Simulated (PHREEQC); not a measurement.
# Acid mine or pickling water

Synthetic water in mg/kgw, 20 °C, pH 3.95, pe 12.2:

```
constituent  mg/kgw
-----------  ------
Na               15
K               1.2
Ca             38.5
Mg              155
Cl               18
S(6) as SO4     688
N(5) as NO3   0.324
F              2.67
```

Valence states are taken as typed.

Model: ion-association model, wateq4f.dat, run in PHREEQC.

Give the saturation index SI = log(IAP/K) of Epsomite (MgSO4:7H2O), Fluorite (CaF2), Gypsum (CaSO4:2H2O), before anything precipitates. Which could form?

Epsomite -2.91; Fluorite -0.78; Gypsum -1.32. All of them are undersaturated. (pH 3.95.)
